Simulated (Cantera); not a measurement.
Charge: 1 mol Cu2O, 1.5 mol C, 2.7 mol N2, 1.9 mol CO, at 1700 K and 36.0 Pa.

Cantera equilibrium calculation (NASA polynomials, part measured and part estimated; ideal gas, pure solids and liquids). Candidate condensed phases: C, Cu, CuO, Cu2O; 27 gas species. Rates play no part.

Base state: CO 0.382, N2 0.355, Cu 0.263, Cu2 0.000189 (mole fractions); condensed: C(graphite).

**Question.** What changes in the equilibrium state with this change: temperature from 1700 K to 2498 K?

**Answer.** 
```csv
species,before,after
CO,0.382,0.380
N2,0.355,0.352
Cu,0.263,0.262
CN,1.75e-7,0.00317
C3,<1e-9,0.00134
C,<1e-9,0.000450
"C(graphite), mol",0.500,0.439
```
